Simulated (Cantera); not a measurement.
Cantera run, input and output.

```python
import numpy as np
import cantera as ct

gas = ct.Solution("gri30.yaml")
gas.TPX = 1550, 140000, {'C2H4': 0.005, 'O2': 0.0034, 'N2': 1}
reactor = ct.IdealGasConstPressureReactor(gas, energy="off", clone=False)
net = ct.ReactorNet([reactor])
net.rtol, net.atol = 1e-08, 1e-18
show = ['C2H4', 'O2', 'C2H', 'NO', 'CH2CO', 'H2O2']
times = np.geomspace(3e-06, 3, 10)

steps = ct.SolutionArray(gas, extra=["t"])
rows = []
print(f"{'t/s':>10s}{'T/K':>9s}{'P/Pa':>11s}" + "".join(f"{s:>11s}" for s in show))
for t in times:
    while net.time < t:
        t_next = net.step()
        steps.append(gas.state, t=t_next)
    rows.append([np.interp(t, steps.t, y) for y in (steps.T, steps.P, *steps(*show).X.T)])
    print(f"{t:10.3e}{rows[-1][0]:9.1f}{rows[-1][1]:11.4g}" + "".join(f"{x:11.3e}" for x in rows[-1][2:]))
rate = np.gradient(steps.T, steps.t)
print("integrator steps:", len(steps.t))
if steps.T.max() > steps.T[0] + 200:
    print(f"time of steepest temperature rise: {steps.t[rate.argmax()]:.4e} s")
gas.TPX = 1550, 140000, {'C2H4': 0.005, 'O2': 0.0034, 'N2': 1}
gas.equilibrate("TP")
print(f"equilibrium (TP): T = {gas.T:.1f} K  " + "  ".join(f"{s} {gas[s].X[0]:.3e}" for s in show))
```

Result:

```
       t/s      T/K       P/Pa       C2H4         O2        C2H         NO      CH2CO       H2O2
 3.000e-06   1550.0    1.4e+05  4.958e-03  3.372e-03  3.862e-16  2.792e-18  8.686e-11  3.270e-19
 1.392e-05   1550.0    1.4e+05  4.956e-03  3.372e-03  3.574e-14  1.576e-16  1.782e-09  9.972e-17
 6.463e-05   1550.0    1.4e+05  4.949e-03  3.371e-03  4.138e-12  1.766e-14  8.374e-08  6.806e-14
 3.000e-04   1550.0    1.4e+05  2.784e-03  2.593e-03  6.058e-07  3.362e-07  1.446e-04  3.999e-09
 1.392e-03   1550.0    1.4e+05  7.683e-05  3.736e-04  9.670e-08  1.796e-06  1.073e-05  1.673e-10
 6.463e-03   1550.0    1.4e+05  1.538e-05  1.069e-04  2.048e-08  1.352e-06  5.536e-06  3.203e-11
 3.000e-02   1550.0    1.4e+05  5.345e-06  2.411e-05  6.345e-09  1.074e-06  1.380e-06  4.375e-12
 1.392e-01   1550.0    1.4e+05  3.559e-06  1.893e-06  3.109e-09  9.195e-07  2.974e-07  2.293e-13
 6.463e-01   1550.0    1.4e+05  3.495e-06  2.623e-10  2.813e-09  6.721e-07  2.154e-07  9.747e-16
 3.000e+00   1550.0    1.4e+05  3.513e-06  2.019e-13  2.610e-09  2.780e-07  1.760e-07  6.776e-16
integrator steps: 1710
equilibrium (TP): T = 1550.0 K  C2H4 7.247e-08  O2 4.353e-24  C2H 2.702e-11  NO 7.917e-15  CH2CO 7.113e-11  H2O2 3.805e-27
```

Detailed kinetics in Cantera: GRI-Mech 3.0 (53 species, 325 reactions). GRI-Mech 3.0 was tuned for natural gas; its chemistry of ethylene as a main component is partial and can be far from experiment. GRI-Mech 3.0 stops at C3 and has no aromatics, soot or wall deposition, so with more carbon than oxygen in the feed, carbon stays in small species such as C2H2 where larger ones or solid carbon would form.
